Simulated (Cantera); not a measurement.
Thermodynamics of thermal oxidation and active oxidation of silicon, feed Si + O2 + H2

A closed system holds: 1 mol Si, 0.035 mol O2, 14 mol H2.

These are equilibrium values from Cantera (NASA tables, ideal gas, pure condensed phases), not measurements of a reactor. Candidate condensed phases: H2O, Si, SiO2; 18 gas species. Each liquid is taken as pure. Mutual solubility and eutectic melting of coexisting phases are not modelled. The tables hold silica as quartz up to 1696 K and as liquid above; real silica turns to tridymite and cristobalite and melts near 1996 K. Kinetics and transport are ignored.

Stable condensed phases:

```
T in K \ P in Pa
            0.10    0.50     2.5      13      63     320    1600    7900   40000  200000 1000000
   2175        A       A       A       A       A       A       B       B       B       B       B
   2025        A       A       A       A       A       B       B       B       B       B       B
   1875        A       A       A       A       B       B       B       B       B       B       B
   1725        A       A       B       B       B       B       B       B       B       B       C
   1575        B       B       B       B       B       B       B       B       C       C       C
   1425        B       B       B       B       B       B       B       C       C       C       C
   1275        B       B       B       B       B       C       C       C       C       C       C
   1125        B       B       C       C       C       C       C       C       C       C       C
    975        C       C       C       C       C       C       C       C       C       C       C
```

A: gas only; B: Si; C: Si + SiO2.
